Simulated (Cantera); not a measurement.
Cantera with NASA thermochemical tables; ideal gases at 1 bar, condensed phases pure. Values are per mole of reaction as written; species without (g) are pure solids or liquids, kept so even where they would boil at 1 bar.

12 NiS + C2H4(g) ⇌ 2 CS2(g) + 2 H2(g) + 4 Ni3S2

```tsv
T (K)	ΔH° (kJ)	ΔS° (J/K)	ΔG° (kJ)	log10 K
423	371.7	421.0	193.6	-23.91
448	…	…	…	…
473	371.9	421.5	172.5	-19.05
498	372.0	421.6	162.0	-16.99
523	…	…	…	…
548	371.9	421.5	140.9	-13.43
573	371.8	421.3	130.4	-11.89
598	…	…	…	…
```

Task: Complete the blanks.

Result: 
- 448, ΔH° (kJ): 371.8
- 448, ΔS° (J/K): 421.3
- 448, ΔG° (kJ): 183.1
- 448, log10 K: -21.34
- 523, ΔH° (kJ): 372.0
- 523, ΔS° (J/K): 421.6
- 523, ΔG° (kJ): 151.5
- 523, log10 K: -15.13
- 598, ΔH° (kJ): 371.6
- 598, ΔS° (J/K): 421.0
- 598, ΔG° (kJ): 119.9
- 598, log10 K: -10.47
